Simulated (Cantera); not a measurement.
Input: 1 mol Ti(OiPr)4, 4.8 mol O2, 45 mol N2, 32 mol H2, held at 1.00 bar.

Equilibrium computed with Cantera from the NASA thermochemical tables; the gas is ideal and each condensed phase is pure. Candidate condensed phases: C, C6H6, C7H8, C8H18, H2O, Ti, TiC, TiN, TiO, TiO2, Ti2O3, Ti3O5, Ti4O7; 139 gas species. The feed counts by its element totals alone. The numbers say what is thermodynamically allowed, not how fast it happens. All values below are at 1148 K.

Base state: N2 0.442, H2 0.440, CO 0.111, CH4 0.00461, H2O 0.00234, CO2 0.000497, NH3 4.78e-5, HCN 1.80e-5 (mole fractions); condensed: C(graphite) + TiO2(rutile).

Question: What changes in the equilibrium state with this change: pressure from 1.00 bar to 10.0 mbar?

Answer: 
```json
[
 {"species": "H2", "before": "0.440", "after": "0.447"},
 {"species": "N2", "before": "0.442", "after": "0.437"},
 {"species": "CO", "before": "0.111", "after": "0.117"},
 {"species": "CH4", "before": "0.00461", "after": "1.74e-5"},
 {"species": "NH3", "before": "4.78e-5", "after": "4.86e-7"},
 {"species": "H2O", "before": "0.00234", "after": "6.82e-5"},
 {"species": "C(graphite), mol", "before": "0.218", "after": "0"},
 {"species": "TiO2(rutile), mol", "before": "1.00", "after": "0"},
 {"species": "TiN(s), mol", "before": "0", "after": "0.0892"},
 {"species": "Ti4O7(s), mol", "before": "0", "after": "0.228"}
]
```
Mutual solubility and eutectic melting of coexisting phases are not modelled. TiN: taken at fixed stoichiometry. Condensed phases not in the tables: Magnéli phases beyond Ti4O7.
